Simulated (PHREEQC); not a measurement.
Predominance of Ag at 25 °C: total Ag 0.002 mol/kgw, C(4) 0.002, in an inert sodium salt; pH is set by adding NaOH or an inert acid, and the ionic strength runs from 0.013 to 0.15 mol/kgw over the map. No CO2 enters from the air. The second axis is pe, inside the stability field of water, with full redox equilibrium; C(-4) is shut off. Solids allowed: Ag2O, Ag2CO3, AgMetal. Others were left out.  Each point names the form that holds most of the Ag.

Computed with PHREEQC (ion-association model, wateq4f.dat).

Question: Which form predominates at each of these points? (1) pH 1, pe 15.5 (Eh 0.92 V); (2) pH 2, pe 14 (Eh 0.83 V); (3) pH 11, pe 6.5 (Eh 0.38 V); (4) pH 9, pe -5.5 (Eh -0.33 V).

Answer: (1) Ag+; (2) Ag+; (3) AgMetal (solid); (4) AgMetal (solid).

Phases and species missing from the database can't appear, and slow reactions may keep a real system off this map.
